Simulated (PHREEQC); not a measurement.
Part of a PHREEQC output (ion-association model, wateq4f.dat) (species under 1e-09 mol/kgw left out):

```
Initial solution 1.

-----------------------------Solution composition------------------------------

	Elements           Molality       Moles

	C(4)              3.000e-04   3.000e-04
	F                 2.700e-05   2.700e-05
	I                 6.000e-02   6.000e-02
	Li                2.700e-05   2.700e-05
	N(-3)             5.300e-03   5.300e-03
	Na                6.000e-02   6.000e-02
	S(6)              2.500e-03   2.500e-03

----------------------------Description of solution----------------------------

                                       pH  =   7.143      Charge balance
                                       pe  =   4.000
                        Activity of water  =   0.998
                 Ionic strength (mol/kgw)  =   6.712e-02
                       Mass of water (kg)  =   1.000e+00
                 Total alkalinity (eq/kg)  =   3.000e-04
                       Total CO2 (mol/kg)  =   3.000e-04
                       Temperature (°C)  =  25.00
                  Electrical balance (eq)  =   1.540e-15
 Percent error, 100*(Cat-|An|)/(Cat+|An|)  =   0.00
                               Iterations  =   4
                                  Total H  = 1.110339e+02
                                  Total O  = 5.551708e+01

----------------------------Distribution of species----------------------------

                                               Log       Log       Log    mole V
   Species          Molality    Activity  Molality  Activity     Gamma  cm³/mol

   OH-             1.756e-07   1.389e-07    -6.756    -6.857    -0.102     (0)
   H+              8.546e-08   7.193e-08    -7.068    -7.143    -0.075      0.00
   H2O             5.551e+01   9.978e-01     1.744    -0.001     0.000     18.07
C(4)          3.000e-04
   HCO3-           2.602e-04   2.112e-04    -3.585    -3.675    -0.091     (0)
   CO2             3.371e-05   3.424e-05    -4.472    -4.466     0.007     (0)
   NaHCO3          5.632e-06   5.719e-06    -5.249    -5.243     0.007     (0)
   CO3-2           3.170e-07   1.377e-07    -6.499    -6.861    -0.362     (0)
   NaCO3-          1.521e-07   1.235e-07    -6.818    -6.908    -0.091     (0)
F             2.700e-05
   F-              2.643e-05   2.090e-05    -4.578    -4.680    -0.102     (0)
   NaF             5.703e-07   5.792e-07    -6.244    -6.237     0.007     (0)
   HF              2.221e-09   2.255e-09    -8.654    -8.647     0.007     (0)
I             6.000e-02
   I-              6.000e-02   4.825e-02    -1.222    -1.317    -0.095     (0)
Li            2.700e-05
   Li+             2.689e-05   2.199e-05    -4.570    -4.658    -0.087     (0)
   LiSO4-          1.089e-07   8.798e-08    -6.963    -7.056    -0.093     (0)
N(-3)         5.300e-03
   NH4+            5.206e-03   4.186e-03    -2.284    -2.378    -0.095     (0)
   NH4SO4-         6.120e-05   4.944e-05    -4.213    -4.306    -0.093     (0)
   NH3             3.316e-05   3.316e-05    -4.479    -4.479     0.000     (0)
Na            6.000e-02
   Na+             5.972e-02   4.815e-02    -1.224    -1.317    -0.094     (0)
   NaSO4-          2.725e-04   2.212e-04    -3.565    -3.655    -0.091     (0)
   NaHCO3          5.632e-06   5.719e-06    -5.249    -5.243     0.007     (0)
   NaF             5.703e-07   5.792e-07    -6.244    -6.237     0.007     (0)
   NaCO3-          1.521e-07   1.235e-07    -6.818    -6.908    -0.091     (0)
S(6)          2.500e-03
   SO4-2           2.166e-03   9.167e-04    -2.664    -3.038    -0.373     (0)
   NaSO4-          2.725e-04   2.212e-04    -3.565    -3.655    -0.091     (0)
   NH4SO4-         6.120e-05   4.944e-05    -4.213    -4.306    -0.093     (0)
   LiSO4-          1.089e-07   8.798e-08    -6.963    -7.056    -0.093     (0)
   HSO4-           7.989e-09   6.411e-09    -8.098    -8.193    -0.096     (0)

------------------------------Saturation indices-------------------------------

  Phase               SI** log IAP   log K(298 K,   1 atm)

  CO2(g)           -3.00     -4.47   -1.47  CO2
  H2(g)           -22.29    -25.44   -3.15  H2
  H2O(g)           -1.51     -0.00    1.51  H2O
  Mirabilite       -4.57     -5.68   -1.11  Na2SO4:10H2O
  Nahcolite        -4.44     -4.99   -0.55  NaHCO3
  Natron           -8.19     -9.51   -1.31  Na2CO3:10H2O
  NH3(g)           -6.25     -4.48    1.77  NH3
  O2(g)           -38.62    -41.51   -2.89  O2
  Thenardite       -5.49     -5.67   -0.18  Na2SO4
  Thermonatrite    -9.62     -9.50    0.12  Na2CO3:H2O
  Trona           -13.70    -14.49   -0.80  NaHCO3:Na2CO3:2H2O

**For a gas, SI = log10(fugacity). Fugacity = pressure * phi / 1 atm.
  For ideal gases, phi = 1.
```

Problem. What share of the F does its main species hold, and what mean charge does dissolved F carry?

Solution. F- holds 98 % of the F; over all its species the charge per F is -0.98.

Precipitation was switched off in this run. Rows of some solids may be left out of the saturation table. The pe isn't typed and stays at its default of 4, so the indices of metals, sulfur and redox gases mean little.
